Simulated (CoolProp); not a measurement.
A single-stage vapour-compression cycle with R1123: evaporating at 228.15 K (dew point), condensing at 279.15 K (bubble point), superheat 10 K, subcooling 8 K, compressor efficiency 0.65, no pressure losses. Each further row changes one setting.

Model: reference Helmholtz-energy equation of state, Akasaka 2020, in CoolProp.

| case | cooling COP | pressure ratio | discharge temperature (K) | refrigerating effect (kJ/kg) | volumetric capacity (kJ/m³) |
|---|---|---|---|---|---|
| as stated | 2.37 | 5.89 | 331.3 | 162 | 1550 |
| evaporating temperature 233.15 K | 2.75 | 4.77 | … | 164 | 1920 |
| condensing temperature 274.15 K | … | … | … | 169 | 1620 |
| subcooling 13 K | 2.48 | 5.89 | 331.3 | 169 | 1620 |
| superheat 20 K | 2.37 | 5.89 | 342.7 | 169 | 1540 |
| compressor efficiency 0.55 | 2.01 | 5.89 | 343.8 | 162 | 1550 |

Task: Fill in the missing entries.

Result: 
- evaporating temperature 233.15 K, discharge temperature (K): 325.8
- condensing temperature 274.15 K, cooling COP: 2.71
- condensing temperature 274.15 K, pressure ratio: 5.11
- condensing temperature 274.15 K, discharge temperature (K): 323.5
